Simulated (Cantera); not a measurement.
Standard-state values (1 bar) from the NASA 1993 polynomials, evaluated with Cantera. Values are per mole of reaction as written; species without (g) are pure solids or liquids, kept so even where they would boil at 1 bar. VO: taken at fixed stoichiometry.

2 O(g) + 2 VO → V₂O₄

| T (K) | ΔH° (kJ) | ΔS° (J/K) | ΔG° (kJ) | log10 K | condensed phases |
|---|---|---|---|---|---|
| 300 | -1062.0 | -296.9 | -973.0 | 169.40 | VO(s), V₂O₄(s) |
| 998 | -1055.2 | -275.8 | -780.0 | 40.83 | VO(s), V₂O₄(s) |
| 1148 | -1055.6 | -276.1 | -738.6 | 33.61 | VO(s), V₂O₄(s) |
| 1298 | -1056.3 | -276.6 | -697.2 | 28.06 | VO(s), V₂O₄(s) |
| 1448 | -1057.1 | -277.3 | -655.6 | 23.65 | VO(s), V₂O₄(s) |
| 1598 | ? | ? | ? | ? | VO(s), V₂O₄(s) |
| 1748 | ? | ? | ? | ? | VO(s), V₂O₄(s) |
| 1898 | -946.2 | -216.4 | -535.4 | 14.74 | VO(s), V₂O₄(l) |
| 2048 | -943.0 | -214.8 | -503.1 | 12.83 | VO(s), V₂O₄(l) |
| 2198 | -1045.3 | -264.5 | -464.0 | 11.03 | VO(l), V₂O₄(l) |

Some entries are withheld; supply them.


- 1598, ΔH° (kJ): -1058.2
- 1598, ΔS° (J/K): -278.0
- 1598, ΔG° (kJ): -614.0
- 1598, log10 K: 20.07
- 1748, ΔH° (kJ): -1059.5
- 1748, ΔS° (J/K): -278.7
- 1748, ΔG° (kJ): -572.2
- 1748, log10 K: 17.10
